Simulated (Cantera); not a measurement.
Input: 1 mol TEOS, 1.5 mol H2O, a varied amount of H2, at 100000 Pa.

Method: chemical equilibrium by Gibbs-energy minimisation in Cantera with the NASA 1993 tables (ideal gas, pure condensed phases). Candidate condensed phases: C, C6H6, C7H8, C8H18, H2O, Si, SiC, SiO2; 123 gas species. The feed counts by its element totals alone. The tables hold silica as quartz up to 1696 K and as liquid above; real silica turns to tridymite and cristobalite and melts near 1996 K. The numbers say what is thermodynamically allowed, not how fast it happens.

Task: What condenses at these points (T in °C, n(H2) in mol): (927, 1.2); (527, 16); (727, 9.6); (477, 28); (577, 5.7)?

Result: 
```
T (°C)  n(H2) in mol  condensed phases  Si condensed (%)
------  ------------  ----------------  ----------------
927              1.2          C + SiO2             100.0
527               16          C + SiO2             100.0
727              9.6          C + SiO2             100.0
477               28              SiO2             100.0
577              5.7          C + SiO2             100.0
```
